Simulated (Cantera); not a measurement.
Cantera run:

```python
import numpy as np
import cantera as ct

gas_names = [...]  # 113 gases of nasa_gas.yaml made of C, F, H, Si
cond_names = """
    C(gr) C6H6(L) C7H8(L) C8H18(L),n-octa Si(cr) Si(L) SiC(b)
""".split()


# ... load() reads the species with a 1 bar reference pressure and builds the phases ...
atoms = {
    'SiF4': {'Si': 1, 'F': 4},
    'C3H8': {'C': 3, 'H': 8},
    'H2': {'H': 2},
}
top_T = {'C(gr)': 4500, 'SiC(b)': 3050}  # K; cautious upper limits of use, not melting points


# ... equilibrate(T, P, feed) seeds the gas with the atoms and calls Mixture.equilibrate('TP', solver="vcs", rtol=1e-11, max_steps=5000) ...
results = []
P = 10000  # Pa
for T in [1225, 1325, 1425, 1525, 1625, 1725, 1825, 1925, 2025, 2125, 2225, 2325, 2425]:
    for m in [2.4, 4.8, 7.2, 9.6, 12, 14, 17, 19, 22, 24, 26, 29, 31]:
        feed = {'SiF4': 1, 'C3H8': 0.012, 'H2': m}  # mol
        mix = equilibrate(T, P, feed)
        results.append((T, P, feed, dict(zip(mix.species_names, mix.species_moles))))

for T, P, feed, n in results:
    print(f"{T:7g} {feed['H2']:10.4g}  " + (" + ".join(c for c in cond_names if n.get(c, 0) > 1e-12) or "gas only"))
```

It prints:

```
   1225        2.4  C(gr)
   1225        4.8  C(gr)
   1225        7.2  C(gr)
   1225        9.6  C(gr)
   1225         12  C(gr)
   1225         14  C(gr)
   1225         17  C(gr)
   1225         19  C(gr)
   1225         22  C(gr)
   1225         24  C(gr)
   1225         26  C(gr)
   1225         29  gas only
   1225         31  gas only
   1325        2.4  C(gr)
   1325        4.8  C(gr)
   1325        7.2  C(gr)
   1325        9.6  C(gr)
   1325         12  C(gr)
   1325         14  C(gr)
   1325         17  C(gr) + SiC(b)
   1325         19  C(gr) + SiC(b)
   1325         22  C(gr) + SiC(b)
   1325         24  C(gr) + SiC(b)
   1325         26  C(gr) + SiC(b)
   1325         29  C(gr) + SiC(b)
   1325         31  C(gr) + SiC(b)
   1425        2.4  C(gr)
   1425        4.8  C(gr)
   1425        7.2  C(gr)
   1425        9.6  C(gr)
   1425         12  C(gr) + SiC(b)
   1425         14  C(gr) + SiC(b)
   1425         17  C(gr) + SiC(b)
   1425         19  C(gr) + SiC(b)
   1425         22  C(gr) + SiC(b)
   1425         24  C(gr) + SiC(b)
   1425         26  C(gr) + SiC(b)
   1425         29  C(gr) + SiC(b)
   1425         31  C(gr) + SiC(b)
   1525        2.4  C(gr)
   1525        4.8  C(gr)
   1525        7.2  C(gr)
   1525        9.6  C(gr) + SiC(b)
   1525         12  C(gr) + SiC(b)
   1525         14  C(gr) + SiC(b)
   1525         17  C(gr) + SiC(b)
   1525         19  C(gr) + SiC(b)
   1525         22  C(gr) + SiC(b)
   1525         24  C(gr) + SiC(b)
   1525         26  SiC(b)
   1525         29  SiC(b)
   1525         31  SiC(b)
   1625        2.4  C(gr)
   1625        4.8  C(gr)
   1625        7.2  C(gr)
   1625        9.6  C(gr) + SiC(b)
   1625         12  C(gr) + SiC(b)
   1625         14  C(gr) + SiC(b)
   1625         17  C(gr) + SiC(b)
   1625         19  C(gr) + SiC(b)
   1625         22  SiC(b)
   1625         24  SiC(b)
   1625         26  SiC(b)
   1625         29  SiC(b)
   1625         31  SiC(b)
   1725        2.4  C(gr)
   1725        4.8  C(gr)
   1725        7.2  C(gr)
   1725        9.6  C(gr)
   1725         12  C(gr) + SiC(b)
   1725         14  C(gr) + SiC(b)
   1725         17  C(gr) + SiC(b)
   1725         19  SiC(b)
   1725         22  SiC(b)
   1725         24  SiC(b)
   1725         26  SiC(b)
   1725         29  SiC(b)
   1725         31  SiC(b)
   1825        2.4  C(gr)
   1825        4.8  C(gr)
   1825        7.2  C(gr)
   1825        9.6  C(gr)
   1825         12  C(gr)
   1825         14  C(gr) + SiC(b)
   1825         17  C(gr) + SiC(b)
   1825         19  SiC(b)
   1825         22  SiC(b)
   1825         24  SiC(b)
   1825         26  SiC(b)
   1825         29  SiC(b)
   1825         31  SiC(b)
   1925        2.4  C(gr)
   1925        4.8  C(gr)
   1925        7.2  C(gr)
   1925        9.6  C(gr)
   1925         12  C(gr)
   1925         14  C(gr)
   1925         17  C(gr) + SiC(b)
   1925         19  SiC(b)
   1925         22  SiC(b)
   1925         24  SiC(b)
   1925         26  SiC(b)
   1925         29  SiC(b)
   1925         31  SiC(b)
   2025        2.4  C(gr)
   2025        4.8  C(gr)
   2025        7.2  C(gr)
   2025        9.6  C(gr)
   2025         12  C(gr)
   2025         14  C(gr)
   2025         17  C(gr)
   2025         19  SiC(b)
   2025         22  SiC(b)
   2025         24  SiC(b)
   2025         26  SiC(b)
   2025         29  SiC(b)
   2025         31  SiC(b)
   2125        2.4  C(gr)
   2125        4.8  C(gr)
   2125        7.2  C(gr)
   2125        9.6  C(gr)
   2125         12  gas only
   2125         14  gas only
   2125         17  gas only
   2125         19  gas only
   2125         22  gas only
   2125         24  gas only
   2125         26  gas only
   2125         29  gas only
   2125         31  gas only
   2225        2.4  C(gr)
   2225        4.8  C(gr)
   2225        7.2  gas only
   2225        9.6  gas only
   2225         12  gas only
   2225         14  gas only
   2225         17  gas only
   2225         19  gas only
   2225         22  gas only
   2225         24  gas only
   2225         26  gas only
   2225         29  gas only
   2225         31  gas only
   2325        2.4  C(gr)
   2325        4.8  gas only
   2325        7.2  gas only
   2325        9.6  gas only
   2325         12  gas only
   2325         14  gas only
   2325         17  gas only
   2325         19  gas only
   2325         22  gas only
   2325         24  gas only
   2325         26  gas only
   2325         29  gas only
   2325         31  gas only
   2425        2.4  C(gr)
   2425        4.8  gas only
   2425        7.2  gas only
   2425        9.6  gas only
   2425         12  gas only
   2425         14  gas only
   2425         17  gas only
   2425         19  gas only
   2425         22  gas only
   2425         24  gas only
   2425         26  gas only
   2425         29  gas only
   2425         31  gas only
```

Method: chemical equilibrium by Gibbs-energy minimisation in Cantera with the NASA 1993 tables (ideal gas, pure condensed phases). The tables' values for SiF2, SiF3 are old estimates.
